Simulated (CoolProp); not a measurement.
A simple Rankine cycle with acetone: condensing at 292.15 K, boiler at 0.113 MPa, turbine inlet 347.6 K, turbine efficiency 0.65, pump efficiency 0.7, no recuperator. Each further row changes one setting.

The numbers come from the reference Helmholtz-energy equation of state, Lemmon 2006 in CoolProp. It is a short technical equation, of lower accuracy than the large ones.

```
case                             thermal efficiency (%)  net work (kJ/kg)  heat in (kJ/kg)  turbine exit temperature (K)  volume ratio over the turbine
-------------------------------  ----------------------  ----------------  ---------------  ----------------------------  -----------------------------
as stated                                    (withheld)              45.0              610                         310.0                           4.40
turbine inlet 367.6 K                               7.5              48.2              641                         330.3                           4.41
condensing temperature 284.15 K                     8.7              54.7       (withheld)                         301.9                           6.25
boiler pressure 0.0791 MPa                          5.8              35.8              613                    (withheld)                           3.13
turbine efficiency 0.55                             6.2              38.0              610                    (withheld)                           4.48
```

Problem. Complete the blanks.

Solution. 
- as stated, thermal efficiency (%): 7.4
- condensing temperature 284.15 K, heat in (kJ/kg): 627
- boiler pressure 0.0791 MPa, turbine exit temperature (K): 318.9
- turbine efficiency 0.55, turbine exit temperature (K): 315.0
